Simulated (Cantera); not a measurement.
Stirred combustor or abatement burner

A perfectly stirred reactor is fed with 7.81 % C₂H₆, 17.1 % O₂, 75.1 % N₂, equivalence ratio 1.6, at 7500 Torr; it is adiabatic with a 350 K inlet, and is followed from long to short residence time, starting on the burning branch (τ in s: 0.19, 0.08, 0.034, 0.015, 0.0062, 0.0026, 0.0011, 0.00048, 0.0002, 8.7e-05, 3.7e-05).

Cantera simulation using GRI-Mech 3.0 (53 species, 325 reactions); the numbers are that mechanism's predictions, not measurements.

| τ (s) | T (K) | x C₂H₆ | x O₂ | x CH₂O | x NO | x H₂O₂ | x HO₂ | x CH₃ |
|---|---|---|---|---|---|---|---|---|
| 0.19 | 1829 | 3.74e-6 | 0.000137 | 2.06e-6 | 8.05e-7 | 3.71e-9 | 5.14e-8 | 5.23e-5 |
| 0.080 | 1836 | 8.04e-6 | 0.000290 | 3.84e-6 | 8.77e-7 | 8.33e-9 | 1.13e-7 | 8.11e-5 |
| 0.034 | 1841 | 1.67e-5 | 0.000592 | 7.06e-6 | 9.10e-7 | 1.85e-8 | 2.47e-7 | 0.000121 |
| 0.015 | 1841 | 3.32e-5 | 0.00112 | 1.24e-5 | 8.91e-7 | 3.94e-8 | 5.28e-7 | 0.000170 |
| 0.0062 | 1833 | 6.93e-5 | 0.00212 | 2.20e-5 | 8.22e-7 | 8.99e-8 | 1.23e-6 | 0.000234 |
| 0.0026 | 1814 | 0.000142 | 0.00373 | 3.71e-5 | 7.25e-7 | 2.04e-7 | 2.95e-6 | 0.000301 |
| 0.0011 | 1780 | 0.000293 | 0.00632 | 6.36e-5 | 5.91e-7 | 4.59e-7 | 7.30e-6 | 0.000366 |
| 0.00048 | 1725 | 0.000646 | 0.0110 | 0.000125 | 3.75e-7 | 1.04e-6 | 1.89e-5 | 0.000426 |
| 0.00020 | 350 | 0.0781 | 0.171 | <1e-12 | <1e-12 | <1e-12 | <1e-12 | <1e-12 |
| 8.7e-5 | 350 | 0.0781 | 0.171 | <1e-12 | <1e-12 | <1e-12 | <1e-12 | <1e-12 |
| 3.7e-5 | 350 | 0.0781 | 0.171 | <1e-12 | <1e-12 | <1e-12 | <1e-12 | <1e-12 |
x: mole fraction; the columns are a selection and need not sum to one.
